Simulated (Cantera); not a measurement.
A closed system holds: 1 mol FeS2, 0.14 mol O2, a varied amount of N2, equilibrated at 750 Torr.

Cantera equilibrium calculation (NASA polynomials, part measured and part estimated; ideal gas, pure solids and liquids). Candidate condensed phases: Fe, FeO, FeS, FeSO4, FeS2, Fe2O3, Fe2(SO4)3, Fe3O4, S; 19 gas species. FeS: taken at fixed stoichiometry. Rates play no part.

Question: What condenses at these points (T in K, n(N2) in mol): (948, 3); (848, 1.7); (1148, 1.7); (748, 1.5); (1548, 0.68); (648, 3.3); (1148, 1.2); (1648, 0.68)?

Answer: 
```tsv
T (K)	n(N2) in mol	condensed phases	Fe condensed (%)
948	3	FeS + FeS2	100.0
848	1.7	FeS + FeS2 + Fe3O4	100.0
1148	1.7	FeS	100.0
748	1.5	FeS2 + Fe3O4	100.0
1548	0.68	FeS	100.0
648	3.3	FeS2 + Fe2O3	100.0
1148	1.2	FeS	100.0
1648	0.68	FeS	100.0
```
